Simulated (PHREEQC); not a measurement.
Model water analysis in mg/kgw, 25 °C, pH 7.07: Na 6870; K 2730; Ca 3.65; Mg 1830; Cl 17800; S(6) as SO4 1850; Alkalinity as HCO3 576; Br 441; Ba 2.75.

Cl is adjusted to close the charge balance.
Valence states are taken as typed.

Equilibrium calculation in PHREEQC: Pitzer model, pitzer.dat.

Each row changes one thing in this solution. Precipitation was switched off in this run.

| case | HCO3- (mol/kgw) | CO2 (mol/kgw) | MgCO3 (mol/kgw) | CO3-2 (mol/kgw) | MgOH+ (mol/kgw) | HSO4- (mol/kgw) | SI of Magnesite (MgCO3) | SI of Barite (BaSO4) |
|---|---|---|---|---|---|---|---|---|
| as made | 0.00927 | 0.000980 | 4.87e-5 | 3.44e-5 | 3.58e-7 | 2.26e-8 | +0.59 | +1.69 |
| pH from 7.07 to 6.07 at the same alkalinity | 0.00942 | 0.00996 | 4.97e-6 | 3.50e-6 | 3.60e-8 | 2.26e-7 | -0.40 | +1.69 |
| Na from 6870 to 13700 mg/kgw | 0.00926 | 0.000876 | 4.66e-5 | 4.16e-5 | 3.41e-7 | 1.76e-8 | +0.57 | +1.55 |
| temperature from 25 to 30 °C at the same typed pH | 0.00925 | 0.000920 | 5.58e-5 | 3.79e-5 | 5.43e-7 | 2.60e-8 | +0.64 | +1.64 |
| Alkalinity from 576 to 1150 mg/kgw | 0.0185 | 0.00195 | 9.62e-5 | 6.88e-5 | 3.58e-7 | 2.26e-8 | +0.89 | +1.68 |

Some of these states are supersaturated (in Barite, Magnesite (slow to form), for instance).
